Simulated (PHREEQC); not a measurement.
## Acid mine or pickling water: speciation

A made-up water analysis in mg/L, 20 °C, pH 2.54, pe 9.6: Na 169; K 0.49; Ca 121; Mg 25.8; Cl 172; S(6) as SO4 782; Cu(2) 9.15.

Na is adjusted to close the charge balance.
Valence states are taken as typed.

Model: ion-association model, wateq4f.dat, run in PHREEQC.

Problem. Give the saturation index SI = log(IAP/K) of Mirabilite (Na2SO4:10H2O), Chalcanthite (CuSO4:5H2O), before anything precipitates. Which could form?

Solution. Mirabilite -5.43; Chalcanthite -4.06. All of them are undersaturated. (pH 2.54.)

A positive SI says that a solid can form, not how fast.
